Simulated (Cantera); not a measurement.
Reactions in the system C-Cl-Ti

Cantera with NASA thermochemical tables; ideal gases at 1 bar, condensed phases pure. Values are per mole of reaction as written; species without (g) are pure solids or liquids, kept so even where they would boil at 1 bar. TiC: taken at fixed stoichiometry.

3 Cl2(g) + TiC ⇌ TiCl2 + CCl4(g)

| T (K) | ΔH° (kJ) | ΔS° (J/K) | ΔG° (kJ) | log10 K |
|---|---|---|---|---|
| 1073 | -409.8 | -268.8 | -121.4 | 5.91 |
| 1098 | -409.1 | -268.1 | -114.7 | 5.46 |
| 1123 | -408.3 | -267.5 | -108.0 | 5.02 |
| 1148 | -407.6 | -266.8 | -101.3 | 4.61 |
| 1173 | -406.8 | -266.2 | -94.6 | 4.21 |
| 1198 | -406.1 | -265.5 | -88.0 | 3.84 |
| 1223 | -405.3 | -264.9 | -81.4 | 3.47 |
